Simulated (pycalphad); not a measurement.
CALPHAD calculation (pycalphad, COST 507 light-alloy database (1999)), 1 atm. These are 1990s assessments: newer ones move some temperatures and phases.

Problem. Which phases does Al-27 at.% W hold at 1648 K, with what compositions and amounts?

Solution. AL77W23 with 23.0 at.% W and AL7W3 with 30.0 at.% W. The lever rule gives (27 − 23.0)/(30.0 − 23.0) = 0.57 of AL7W3 and 0.43 of AL77W23.

Problem. Which phases does Al-28 at.% W hold at 1478 K, with what compositions and amounts?

Solution. AL4W with 20.0 at.% W and BCC_A2 with 85.7 at.% W. The lever rule gives (28 − 20.0)/(85.7 − 20.0) = 0.12 of BCC_A2 and 0.88 of AL4W.

Problem. Which phases does Al-12 at.% W hold at 542 K, with what compositions and amounts?

Solution. AL12W with 7.7 at.% W and AL5W with 16.7 at.% W. The lever rule gives (12 − 7.7)/(16.7 − 7.7) = 0.48 of AL5W and 0.52 of AL12W.

Problem. Which phases does Al-84 at.% W hold at 2498 K, with what compositions and amounts?

Solution. LIQUID with 31.8 at.% W and BCC_A2 with 93.9 at.% W. The lever rule gives (84 − 31.8)/(93.9 − 31.8) = 0.84 of BCC_A2 and 0.16 of LIQUID.

Database names, with the compositions (at.%) that they take in these runs: AL7W3: Al 70 W 30; AL77W23: Al 77 W 23; AL4W: Al 80 W 20; AL5W: Al 83 W 17; AL12W: Al 92 W 8. BCC_A2 is bcc.
